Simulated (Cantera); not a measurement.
A closed system holds: 1 mol Al(CH₃)₃, 0.35 mol H₂O, 110 mol N₂.

Equilibrium computed with Cantera from the NASA thermochemical tables; the gas is ideal and each condensed phase is pure. Candidate condensed phases: Al, AlN, Al₂O₃, C, C₆H₆, C₇H₈, C₈H₁₈, H₂O; 148 gas species. The feed counts by its element totals alone. Mutual solubility and eutectic melting of coexisting phases are not modelled. Gases not in the tables: Al(OH)₃. The numbers say what is thermodynamically allowed, not how fast it happens.

**Question.** What condenses at these points (T in K, P in Pa): (998, 100000); (948, 28); (1348, 600); (798, 600); (848, 4600)?

**Answer.** 
```tsv
T (K)	P in Pa	condensed phases	Al condensed (%)
998	100000	AlN + Al₂O₃ + C	100.0
948	28	AlN + Al₂O₃ + C	100.0
1348	600	AlN + C	100.0
798	600	AlN + Al₂O₃ + C	100.0
848	4600	AlN + Al₂O₃ + C	100.0
```
